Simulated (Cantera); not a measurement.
An isothermal, constant-pressure homogeneous reactor starts with C₂H₆ : O₂ : N₂ = 0.0063 : 0.0068 : 1 (molar parts), equivalence ratio 3.2, at 900 K and 12000 Torr. Integrator tolerance rtol = 1e-08.

Detailed kinetics in Cantera: GRI-Mech 3.0 (53 species, 325 reactions). The pressure lies above the range GRI-Mech 3.0 was tuned for (to about 10 atm). Below about 1000 K GRI-Mech 3.0 lacks low-temperature oxidation paths.

**Question.** What does this change do: temperature 900 to 1550 K?

**Answer.** 
| quantity | before | after |
|---|---|---|
| x(C₂H₆) at 20.0 s | 0.000448 (gas-phase equilibrium 2.76e-8) | 5.70e-8 (gas-phase equilibrium <1e-12) |
| x(O₂) at 20.0 s | 1.16e-10 (gas-phase equilibrium <1e-12) | <1e-12 (gas-phase equilibrium <1e-12) |
| x(H) at 20.0 s | 1.28e-11 (gas-phase equilibrium 3.29e-12) | 9.45e-7 (gas-phase equilibrium 1.05e-6) |
| x(C₂H) at 20.0 s | <1e-12 (gas-phase equilibrium <1e-12) | 1.34e-10 (gas-phase equilibrium <1e-12) |
| x(CH₃) at 20.0 s | 9.47e-10 (gas-phase equilibrium 9.57e-12) | 6.27e-7 (gas-phase equilibrium 6.23e-11) |
| x(CO₂) at 20.0 s | 0.000272 (gas-phase equilibrium 0.00194) | 0.000600 (gas-phase equilibrium 0.000191) |

**Question.** What does this change do: pressure from 12000 Torr to 760 Torr?

**Answer.** 
| quantity | before | after |
|---|---|---|
| x(C₂H₆) at 20.0 s | 0.000448 (gas-phase equilibrium 2.76e-8) | 0.00600 (gas-phase equilibrium 4.60e-11) |
| x(O₂) at 20.0 s | 1.16e-10 (gas-phase equilibrium <1e-12) | 0.00661 (gas-phase equilibrium <1e-12) |
| x(H) at 20.0 s | 1.28e-11 (gas-phase equilibrium 3.29e-12) | 7.29e-11 (gas-phase equilibrium 1.55e-11) |
| x(C₂H) at 20.0 s | <1e-12 (gas-phase equilibrium <1e-12) | <1e-12 (gas-phase equilibrium <1e-12) |
| x(CH₃) at 20.0 s | 9.47e-10 (gas-phase equilibrium 9.57e-12) | 1.35e-10 (gas-phase equilibrium 1.55e-12) |
| x(CO₂) at 20.0 s | 0.000272 (gas-phase equilibrium 0.00194) | 1.29e-8 (gas-phase equilibrium 0.000647) |
